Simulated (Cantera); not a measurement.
## Reactions in the system Li-N-O

Source: NASA polynomial tables (part measured, part estimated), evaluated in Cantera. Values are per mole of reaction as written; species without (g) are pure solids or liquids, kept so even where they would boil at 1 bar.

O3(g) + 6 Li(g) → 3 Li2O

```json
[
 {"T (K)": "2000", "ΔH° (kJ)": "-2581.8", "ΔS° (J/K)": "-744.6", "ΔG° (kJ)": "-1092.5", "log10 K": "28.53"},
 {"T (K)": "2075", "ΔH° (kJ)": "-2573.8", "ΔS° (J/K)": "-740.7", "ΔG° (kJ)": "-1036.8", "log10 K": "26.10"},
 {"T (K)": "2150", "ΔH° (kJ)": "-2565.9", "ΔS° (J/K)": "-737.0", "ΔG° (kJ)": "-981.4", "log10 K": "23.84"},
 {"T (K)": "2225", "ΔH° (kJ)": "-2558.2", "ΔS° (J/K)": "-733.5", "ΔG° (kJ)": "-926.3", "log10 K": "21.75"},
 {"T (K)": "2300", "ΔH° (kJ)": "-2550.7", "ΔS° (J/K)": "-730.1", "ΔG° (kJ)": "-871.4", "log10 K": "19.79"},
 {"T (K)": "2375", "ΔH° (kJ)": "-2543.3", "ΔS° (J/K)": "-727.0", "ΔG° (kJ)": "-816.8", "log10 K": "17.96"},
 {"T (K)": "2450", "ΔH° (kJ)": "-2536.1", "ΔS° (J/K)": "-724.0", "ΔG° (kJ)": "-762.4", "log10 K": "16.25"}
]
```

N2O(g) + 2 Li(g) → N2(g) + Li2O

```json
[
 {"T (K)": "2000", "ΔH° (kJ)": "-900.1", "ΔS° (J/K)": "-200.8", "ΔG° (kJ)": "-498.6", "log10 K": "13.02"},
 {"T (K)": "2075", "ΔH° (kJ)": "-897.6", "ΔS° (J/K)": "-199.5", "ΔG° (kJ)": "-483.6", "log10 K": "12.17"},
 {"T (K)": "2150", "ΔH° (kJ)": "-895.1", "ΔS° (J/K)": "-198.3", "ΔG° (kJ)": "-468.7", "log10 K": "11.39"},
 {"T (K)": "2225", "ΔH° (kJ)": "-892.6", "ΔS° (J/K)": "-197.2", "ΔG° (kJ)": "-453.8", "log10 K": "10.65"},
 {"T (K)": "2300", "ΔH° (kJ)": "-890.2", "ΔS° (J/K)": "-196.1", "ΔG° (kJ)": "-439.1", "log10 K": "9.97"},
 {"T (K)": "2375", "ΔH° (kJ)": "-887.7", "ΔS° (J/K)": "-195.1", "ΔG° (kJ)": "-424.4", "log10 K": "9.33"},
 {"T (K)": "2450", "ΔH° (kJ)": "-885.3", "ΔS° (J/K)": "-194.1", "ΔG° (kJ)": "-409.8", "log10 K": "8.74"}
]
```
